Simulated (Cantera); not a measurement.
A Cantera script and what it prints.

```python
import numpy as np
import cantera as ct

gas_names = """
    H HO2 H2 H2O H2O2 O OH O2 O3 Si SiH SiH2 SiH3 SiH4 SiO SiO2 Si2 Si3
""".split()
cond_names = """
    H2O(s) H2O(L) Si(cr) Si(L) SiO2(Lqz) SiO2(hqz) SiO2(L)
""".split()


def load(file, names, dense=False):
    # The tables refer to 1 bar. Condensed volumes are neglected.
    table = {s.name: s for s in ct.Species.list_from_file(file)}
    out = []
    for n in names:
        d = dict(table[n].input_data)
        d["thermo"] = dict(d["thermo"], **{"reference-pressure": 1e5})
        if dense:
            d["equation-of-state"] = {"model": "constant-volume", "density": "1e6 g/cm^3"}
        out.append(ct.Species.from_dict(d))
    return out


gas = ct.Solution(thermo="ideal-gas", species=load("nasa_gas.yaml", gas_names))
cond = {s.name: ct.Solution(thermo="fixed-stoichiometry", species=[s], name=s.name)
        for s in load("nasa_condensed.yaml", cond_names, dense=True)}
atoms = {
    'Si': {'Si': 1},
    'H2O': {'H': 2, 'O': 1},
    'H2': {'H': 2},
}
top_T = {}  # K; cautious upper limits of use, not melting points


def equilibrate(T, P, feed):
    n = {}
    for name, mol in feed.items():
        for a, k in atoms[name].items():
            n[a] = n.get(a, 0.0) + k * mol
    gas.TPX = T, P, n
    mass = sum(n.values()) * gas.mean_molecular_weight
    gas.equilibrate("TP")
    valid = [c for c in cond.values() if c.min_temp <= T <= top_T.get(c.name, c.max_temp)]
    mix = ct.Mixture([(gas, mass / gas.mean_molecular_weight)] + [(c, 0.0) for c in valid])
    mix.T, mix.P = T, P
    mix.equilibrate("TP", solver="vcs", rtol=1e-11, max_steps=5000)
    return mix


results = []
feed = {'Si': 1, 'H2O': 0.041, 'H2': 24}  # mol
for P in [0.1, 0.5, 2.5, 13, 63, 320, 1600, 7900, 40000, 200000, 1000000]:
    for T in [1073, 1173, 1273, 1373, 1473, 1573, 1673, 1773, 1873, 1973, 2073, 2173]:
        mix = equilibrate(T, P, feed)
        results.append((T, P, feed, dict(zip(mix.species_names, mix.species_moles))))

for T, P, feed, n in results:
    print(f"{T:7g} {P:10.4g}  " + (" + ".join(c for c in cond_names if n.get(c, 0) > 1e-12) or "gas only"))
```

It prints:

```
   1073        0.1  Si(cr)
   1173        0.1  Si(cr)
   1273        0.1  Si(cr)
   1373        0.1  Si(cr)
   1473        0.1  Si(cr)
   1573        0.1  gas only
   1673        0.1  gas only
   1773        0.1  gas only
   1873        0.1  gas only
   1973        0.1  gas only
   2073        0.1  gas only
   2173        0.1  gas only
   1073        0.5  Si(cr)
   1173        0.5  Si(cr)
   1273        0.5  Si(cr)
   1373        0.5  Si(cr)
   1473        0.5  Si(cr)
   1573        0.5  Si(cr)
   1673        0.5  gas only
   1773        0.5  gas only
   1873        0.5  gas only
   1973        0.5  gas only
   2073        0.5  gas only
   2173        0.5  gas only
   1073        2.5  Si(cr) + SiO2(hqz)
   1173        2.5  Si(cr)
   1273        2.5  Si(cr)
   1373        2.5  Si(cr)
   1473        2.5  Si(cr)
   1573        2.5  Si(cr)
   1673        2.5  Si(cr)
   1773        2.5  gas only
   1873        2.5  gas only
   1973        2.5  gas only
   2073        2.5  gas only
   2173        2.5  gas only
   1073         13  Si(cr) + SiO2(hqz)
   1173         13  Si(cr)
   1273         13  Si(cr)
   1373         13  Si(cr)
   1473         13  Si(cr)
   1573         13  Si(cr)
   1673         13  Si(cr)
   1773         13  Si(L)
   1873         13  gas only
   1973         13  gas only
   2073         13  gas only
   2173         13  gas only
   1073         63  Si(cr) + SiO2(hqz)
   1173         63  Si(cr) + SiO2(hqz)
   1273         63  Si(cr)
   1373         63  Si(cr)
   1473         63  Si(cr)
   1573         63  Si(cr)
   1673         63  Si(cr)
   1773         63  Si(L)
   1873         63  Si(L)
   1973         63  gas only
   2073         63  gas only
   2173         63  gas only
   1073        320  Si(cr) + SiO2(hqz)
   1173        320  Si(cr) + SiO2(hqz)
   1273        320  Si(cr) + SiO2(hqz)
   1373        320  Si(cr)
   1473        320  Si(cr)
   1573        320  Si(cr)
   1673        320  Si(cr)
   1773        320  Si(L)
   1873        320  Si(L)
   1973        320  Si(L)
   2073        320  Si(L)
   2173        320  gas only
   1073       1600  Si(cr) + SiO2(hqz)
   1173       1600  Si(cr) + SiO2(hqz)
   1273       1600  Si(cr) + SiO2(hqz)
   1373       1600  Si(cr)
   1473       1600  Si(cr)
   1573       1600  Si(cr)
   1673       1600  Si(cr)
   1773       1600  Si(L)
   1873       1600  Si(L)
   1973       1600  Si(L)
   2073       1600  Si(L)
   2173       1600  Si(L)
   1073       7900  Si(cr) + SiO2(hqz)
   1173       7900  Si(cr) + SiO2(hqz)
   1273       7900  Si(cr) + SiO2(hqz)
   1373       7900  Si(cr) + SiO2(hqz)
   1473       7900  Si(cr)
   1573       7900  Si(cr)
   1673       7900  Si(cr)
   1773       7900  Si(L)
   1873       7900  Si(L)
   1973       7900  Si(L)
   2073       7900  Si(L)
   2173       7900  Si(L)
   1073      4e+04  Si(cr) + SiO2(hqz)
   1173      4e+04  Si(cr) + SiO2(hqz)
   1273      4e+04  Si(cr) + SiO2(hqz)
   1373      4e+04  Si(cr) + SiO2(hqz)
   1473      4e+04  Si(cr) + SiO2(hqz)
   1573      4e+04  Si(cr)
   1673      4e+04  Si(cr)
   1773      4e+04  Si(L)
   1873      4e+04  Si(L)
   1973      4e+04  Si(L)
   2073      4e+04  Si(L)
   2173      4e+04  Si(L)
   1073      2e+05  Si(cr) + SiO2(hqz)
   1173      2e+05  Si(cr) + SiO2(hqz)
   1273      2e+05  Si(cr) + SiO2(hqz)
   1373      2e+05  Si(cr) + SiO2(hqz)
   1473      2e+05  Si(cr) + SiO2(hqz)
   1573      2e+05  Si(cr) + SiO2(hqz)
   1673      2e+05  Si(cr)
   1773      2e+05  Si(L)
   1873      2e+05  Si(L)
   1973      2e+05  Si(L)
   2073      2e+05  Si(L)
   2173      2e+05  Si(L)
   1073      1e+06  Si(cr) + SiO2(hqz)
   1173      1e+06  Si(cr) + SiO2(hqz)
   1273      1e+06  Si(cr) + SiO2(hqz)
   1373      1e+06  Si(cr) + SiO2(hqz)
   1473      1e+06  Si(cr) + SiO2(hqz)
   1573      1e+06  Si(cr) + SiO2(hqz)
   1673      1e+06  Si(cr) + SiO2(hqz)
   1773      1e+06  Si(L)
   1873      1e+06  Si(L)
   1973      1e+06  Si(L)
   2073      1e+06  Si(L)
   2173      1e+06  Si(L)
```

Equilibrium computed with Cantera from the NASA thermochemical tables; the gas is ideal and each condensed phase is pure. Mutual solubility and eutectic melting of coexisting phases are not modelled. The tables hold silica as quartz up to 1696 K and as liquid above; real silica turns to tridymite and cristobalite and melts near 1996 K. Gases not in the tables: Si(OH)4.
